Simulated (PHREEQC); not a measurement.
PHREEQC input (ion-association model, wateq4f.dat):

```
SOLUTION 1
  temp 25
  units mg/L
  pH 2.8
  pe 8.1
  Na 32.5
  K 24.8
  Ca 43.6
  Mg 19.2
  Cl 53.8
  S(6) 348 as SO4
  F 0.0291
  Sr 0.369
  Cu(2) 3.08
END
```

Output (species under 1e-12 mol/kgw left out):

```
Initial solution 1.

-----------------------------Solution composition------------------------------

	Elements           Molality       Moles

	Ca                1.088e-03   1.088e-03
	Cl                1.518e-03   1.518e-03
	Cu(2)             4.849e-05   4.849e-05
	F                 1.533e-06   1.533e-06
	K                 6.346e-04   6.346e-04
	Mg                7.901e-04   7.901e-04
	Na                1.414e-03   1.414e-03
	S(6)              3.624e-03   3.624e-03
	Sr                4.214e-06   4.214e-06

----------------------------Description of solution----------------------------

                                       pH  =   2.800
                                       pe  =   8.100
                        Activity of water  =   1.000
                 Ionic strength (mol/kgw)  =   1.164e-02
                       Mass of water (kg)  =   1.000e+00
                 Total alkalinity (eq/kg)  =  -2.069e-03
                       Temperature (°C)  =  25.00
                  Electrical balance (eq)  =  -7.879e-04
 Percent error, 100*(Cat-|An|)/(Cat+|An|)  =  -5.45
                               Iterations  =   4
                                  Total H  = 1.110145e+02
                                  Total O  = 5.552071e+01

----------------------------Distribution of species----------------------------

                                               Log       Log       Log    mole V
   Species          Molality    Activity  Molality  Activity     Gamma  cm³/mol

   H+              1.745e-03   1.585e-03    -2.758    -2.800    -0.042      0.00
   OH-             7.069e-12   6.315e-12   -11.151   -11.200    -0.049     (0)
   H2O             5.551e+01   9.998e-01     1.744    -0.000     0.000     18.07
Ca            1.088e-03
   Ca+2            8.738e-04   5.706e-04    -3.059    -3.244    -0.185     (0)
   CaSO4           2.124e-04   2.130e-04    -3.673    -3.672     0.001     (0)
   CaHSO4+         2.208e-06   1.978e-06    -5.656    -5.704    -0.048     (0)
   CaF+            2.402e-09   2.160e-09    -8.620    -8.666    -0.046     (0)
Cl            1.518e-03
   Cl-             1.518e-03   1.357e-03    -2.819    -2.867    -0.049     (0)
   CuCl+           1.039e-07   9.303e-08    -6.983    -7.031    -0.048     (0)
   CuCl2           6.761e-11   6.779e-11   -10.170   -10.169     0.001     (0)
Cu(2)         4.849e-05
   Cu+2            3.869e-05   2.547e-05    -4.412    -4.594    -0.181     (0)
   CuSO4           9.703e-06   9.729e-06    -5.013    -5.012     0.001     (0)
   CuCl+           1.039e-07   9.303e-08    -6.983    -7.031    -0.048     (0)
   CuF+            2.249e-10   2.014e-10    -9.648    -9.696    -0.048     (0)
   CuOH+           1.796e-10   1.607e-10    -9.746    -9.794    -0.048     (0)
   CuCl2           6.761e-11   6.779e-11   -10.170   -10.169     0.001     (0)
F             1.533e-06
   HF              1.030e-06   1.033e-06    -5.987    -5.986     0.001     (0)
   F-              4.864e-07   4.346e-07    -6.313    -6.362    -0.049     (0)
   MgF+            1.293e-08   1.159e-08    -7.888    -7.936    -0.047     (0)
   CaF+            2.402e-09   2.160e-09    -8.620    -8.666    -0.046     (0)
   NaF             3.134e-10   3.143e-10    -9.504    -9.503     0.001     (0)
   CuF+            2.249e-10   2.014e-10    -9.648    -9.696    -0.048     (0)
   H2F2            2.773e-12   2.781e-12   -11.557   -11.556     0.001     (0)
   HF2-            1.928e-12   1.722e-12   -11.715   -11.764    -0.049     (0)
K             6.346e-04
   K+              6.264e-04   5.598e-04    -3.203    -3.252    -0.049     (0)
   KSO4-           8.184e-06   7.358e-06    -5.087    -5.133    -0.046     (0)
Mg            7.901e-04
   Mg+2            6.136e-04   4.037e-04    -3.212    -3.394    -0.182     (0)
   MgSO4           1.765e-04   1.770e-04    -3.753    -3.752     0.001     (0)
   MgF+            1.293e-08   1.159e-08    -7.888    -7.936    -0.047     (0)
   MgOH+           1.025e-12   9.246e-13   -11.989   -12.034    -0.045     (0)
Na            1.414e-03
   Na+             1.401e-03   1.257e-03    -2.853    -2.901    -0.047     (0)
   NaSO4-          1.310e-05   1.178e-05    -4.883    -4.929    -0.046     (0)
   NaF             3.134e-10   3.143e-10    -9.504    -9.503     0.001     (0)
S(6)          3.624e-03
   SO4-2           2.880e-03   1.871e-03    -2.541    -2.728    -0.187     (0)
   HSO4-           3.215e-04   2.882e-04    -3.493    -3.540    -0.047     (0)
   CaSO4           2.124e-04   2.130e-04    -3.673    -3.672     0.001     (0)
   MgSO4           1.765e-04   1.770e-04    -3.753    -3.752     0.001     (0)
   NaSO4-          1.310e-05   1.178e-05    -4.883    -4.929    -0.046     (0)
   CuSO4           9.703e-06   9.729e-06    -5.013    -5.012     0.001     (0)
   KSO4-           8.184e-06   7.358e-06    -5.087    -5.133    -0.046     (0)
   CaHSO4+         2.208e-06   1.978e-06    -5.656    -5.704    -0.048     (0)
   SrSO4           8.103e-07   8.124e-07    -6.091    -6.090     0.001     (0)
Sr            4.214e-06
   Sr+2            3.403e-06   2.227e-06    -5.468    -5.652    -0.184     (0)
   SrSO4           8.103e-07   8.124e-07    -6.091    -6.090     0.001     (0)

------------------------------Saturation indices-------------------------------

  Phase               SI** log IAP   log K(298 K,   1 atm)

  Antlerite       -13.60     -5.31    8.29  Cu3(OH)4SO4
  Atacamite       -11.00     -3.66    7.34  Cu2(OH)3Cl
  Brochantite     -19.64     -4.30   15.34  Cu4(OH)6SO4
  Brucite         -14.63      2.21   16.84  Mg(OH)2
  Celestite        -1.75     -8.38   -6.63  SrSO4
  Chalcanthite     -4.68     -7.32   -2.64  CuSO4:5H2O
  Cu(OH)2          -7.63      1.01    8.64  Cu(OH)2
  CuF2            -16.70    -17.32   -0.62  CuF2
  CuF2:2H2O       -12.77    -17.32   -4.55  CuF2:2H2O
  CuOCuSO4        -17.85     -6.32   11.53  CuO:CuSO4
  CuSO4           -10.33     -7.32    3.01  CuSO4
  Epsomite         -3.98     -6.12   -2.14  MgSO4:7H2O
  Fluorite         -5.37    -15.97  -10.60  CaF2
  Gypsum           -1.39     -5.97   -4.58  CaSO4:2H2O
  H2(g)           -21.80    -24.95   -3.15  H2
  H2O(g)           -1.51     -0.00    1.51  H2O
  Halite           -7.35     -5.77    1.58  NaCl
  Langite         -21.09     -4.30   16.79  Cu4(OH)6SO4:H2O
  Melanothallite  -14.06    -10.33    3.73  CuCl2
  Mirabilite       -7.42     -8.53   -1.11  Na2SO4:10H2O
  O2(g)           -39.59    -42.48   -2.89  O2
  Portlandite     -20.44      2.36   22.80  Ca(OH)2
  Tenorite         -6.61      1.01    7.62  CuO
  Thenardite       -8.35     -8.53   -0.18  Na2SO4

**For a gas, SI = log10(fugacity). Fugacity = pressure * phi / 1 atm.
  For ideal gases, phi = 1.
```

No solid was allowed to form. Rows of some solids may be left out of the saturation table.
